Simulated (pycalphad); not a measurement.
Computed with pycalphad from the COST 507 light-alloy database (1999), at 1 atm. The database dates from 1999; later assessments differ in places, in temperatures and in the compounds included. Not assessed as a whole: an extrapolation from subsystems, which can miss ternary compounds. Diffusion is slow at the low end, where real alloys seldom reach equilibrium.

**Ti-4.91Mn-3.37Si-4Fe (at.%): equilibrium cooling sequence**

| T (K) | phases above | phases below |
|---|---|---|
| 1728.9 | liquid | bcc + liquid |
| 1501.3 | bcc + liquid | bcc |
| 1364.7 | bcc | bcc + SI3TI5 |
| 1256.5 | bcc + SI3TI5 | bcc + SI3TI5 + SITI3 |
| 1254.4 | bcc + SI3TI5 + SITI3 | bcc + SITI3 |
| 924.1 | bcc + SITI3 | bcc + hcp + SITI3 |
| 778.0 | bcc + hcp + SITI3 | bcc + hcp + LAVES_C14 + SITI3 |
| 777.5 | bcc + hcp + LAVES_C14 + SITI3 | hcp + LAVES_C14 + SITI3 |
| 655.0 | hcp + LAVES_C14 + SITI3 | FETI + hcp + LAVES_C14 + SITI3 |

Changes were sought between steps of 40 K, so a narrower field can be missed.

Database names, with the compositions (at.%) that they take in these runs: SI3TI5: Ti 63 Si 36; SITI3: Ti 75 Si 25; LAVES_C14: Ti 35-42 Mn 32-39 Fe 25-28; FETI: Ti 50 Fe 50.
